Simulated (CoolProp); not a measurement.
CF3OCH3 (HFE-143m) at 293.15 K and 0.133 MPa is throttled through a valve to 0.0155 MPa with no heat exchange. Each further row changes one setting.

Model: reference Helmholtz-energy equation of state, Akasaka 2012, in CoolProp.

```tsv
case	temperature change (K)	final density (kg/m³)
as stated	-3.1	0.646
outlet pressure 0.00465 MPa	-3.4	0.193
outlet pressure 0.0202 MPa	-3.0	0.842
```
